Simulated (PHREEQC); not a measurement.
PHREEQC input (Pitzer model, pitzer.dat):

```
SOLUTION 1
  temp 25
  units mol/kgw
  pH 7 charge
  S(6) 0.4
  Na 0.8
  C(4) 0.34
  K 5.08
  Br 4.4
END
```

Output:

```
Initial solution 1.

-----------------------------Solution composition------------------------------

	Elements           Molality       Moles

	Br                4.400e+00   4.400e+00
	C(4)              3.400e-01   3.400e-01
	K                 5.080e+00   5.080e+00
	Na                8.000e-01   8.000e-01
	S(6)              4.000e-01   4.000e-01

----------------------------Description of solution----------------------------

                                       pH  =  11.544      Charge balance
                                       pe  =   4.000
    Specific Conductance (µS/cm,  25°C)  = 240378
                        Density (g/cm³)  =   1.36022
                               Volume (L)  =   1.19649
                        Activity of water  =   0.819
                 Ionic strength (mol/kgw)  =   6.616e+00
                       Mass of water (kg)  =   1.000e+00
                 Total alkalinity (eq/kg)  =   6.800e-01
                       Total CO2 (mol/kg)  =   3.400e-01
                       Temperature (°C)  =  25.00
                  Electrical balance (eq)  =   3.913e-12
 Percent error, 100*(Cat-|An|)/(Cat+|An|)  =   0.00
                               Iterations  =  18
                         Gamma iterations  =   5
                      Osmotic coefficient  =   1.00752
                         Density of water  =   0.99704
                                  Total H  = 1.110212e+02
                                  Total O  = 5.813061e+01

----------------------------Distribution of species----------------------------

                                                    MacInnes  MacInnes
                                MacInnes       Log       Log       Log    mole V
   Species          Molality    Activity  Molality  Activity     Gamma  cm³/mol

   OH-             4.392e-03   2.900e-03    -2.357    -2.538    -0.180      5.49
   H+              1.162e-12   2.857e-12   -11.935   -11.544     0.391      0.00
   H2O             5.551e+01   8.186e-01     1.744    -0.087     0.000     18.07
Br            4.400e+00
   Br-             4.400e+00   2.973e+00     0.643     0.473    -0.170     26.20
C(4)          3.400e-01
   CO3-2           3.356e-01   2.513e-02    -0.474    -1.600    -1.126      9.56
   HCO3-           4.392e-03   1.568e-03    -2.357    -2.805    -0.447     38.08
   CO2             5.910e-09   1.201e-08    -8.228    -7.920     0.308     34.43
K             5.080e+00
   K+              5.080e+00   2.949e+00     0.706     0.470    -0.236     12.39
Na            8.000e-01
   Na+             8.000e-01   5.937e-01    -0.097    -0.226    -0.130      1.38
S(6)          4.000e-01
   SO4-2           4.000e-01   5.974e-03    -0.398    -2.224    -1.826     26.92
   HSO4-           5.188e-12   1.626e-12   -11.285   -11.789    -0.504     42.10

------------------------------Saturation indices-------------------------------

  Phase               SI** log IAP   log K(298 K,   1 atm)

  Arcanite          0.60     -1.28   -1.88  K2SO4
  Burkeite         -6.63     -7.41   -0.77  Na6CO3(SO4)2
  CO2(g)           -6.45     -7.92   -1.47  CO2
  Glaserite         0.54     -3.26   -3.80  NaK3(SO4)2
  H2O(g)           -1.59     -0.09    1.50  H2O
  Kalicinite       -2.73    -12.67   -9.94  KHCO3
  Mirabilite       -2.31     -3.55   -1.24  Na2SO4:10H2O
  Misenite        -70.27    -81.07  -10.81  K8H6(SO4)7
  Nahcolite        -2.63    -13.37  -10.74  NaHCO3
  Natron           -2.10     -2.92   -0.82  Na2CO3:10H2O
  Thenardite       -2.38     -2.68   -0.30  Na2SO4
  Trona            -4.21    -15.60  -11.38  Na3H(CO3)2:2H2O

**For a gas, SI = log10(fugacity). Fugacity = pressure * phi / 1 atm.
  For ideal gases, phi = 1.
```

This is a speciation only: nothing precipitates in the calculation. Examples of supersaturated solids here: Arcanite, Glaserite. Others may be too. Species that the database lacks are ignored. In brines, pH and single-ion activities rest on the MacInnes convention. Rows of some solids may be left out of the saturation table. The pe isn't typed and stays at its default of 4, so the indices of metals, sulfur and redox gases mean little.
